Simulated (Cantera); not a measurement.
**TiO2 + CH4 + N2 (carbothermic reduction)**

Charge: 1 mol TiO2, 1.3 mol CH4, 4.6 mol N2, held at 3.00 mbar.

These are equilibrium values from Cantera (NASA tables, ideal gas, pure condensed phases), not measurements of a reactor. Candidate condensed phases: C, C6H6, C7H8, C8H18, H2O, Ti, TiC, TiN, TiO, TiO2, Ti2O3, Ti3O5, Ti4O7; 139 gas species. Mutual solubility and eutectic melting of coexisting phases are not modelled. TiN, TiO: taken at fixed stoichiometry. Condensed phases not in the tables: solid solutions among these carbides, nitrides and lower oxides. Equilibrium is a limit: real reactors are often held back by kinetics, nucleation or transport.

```tsv
T (°C)	x N2	x H2	x CO	x H	n TiN(s)	n Ti2O3(s)	n TiO(l)
1325	0.526	0.315	0.158	0.000546	0.534	0.233	0
1375	0.526	0.315	0.158	0.000913	0.534	0.233	0
1425	0.526	0.315	0.158	0.00148	0.534	0.233	0
1475	0.526	0.314	0.158	0.00234	0.534	0.233	0
1525	0.525	0.313	0.158	0.00360	0.534	0.233	0
1575	0.525	0.312	0.157	0.00541	0.534	0.233	0
1625	0.524	0.310	0.157	0.00795	0.534	0.233	0
1675	0.523	0.308	0.157	0.0115	0.534	0.233	0
1725	0.522	0.305	0.157	0.0162	0.533	0.232	0
1775	0.527	0.297	0.154	0.0223	0.301	0	0.694
```
x: gas mole fraction; n: condensed amount in mol.

From 1325 °C to 1725 °C the condensed part is TiN(s) + Ti2O3(s). At 1775 °C the condensed part is TiN(s) + TiO(l). The main Ti-bearing gas is TiO throughout.
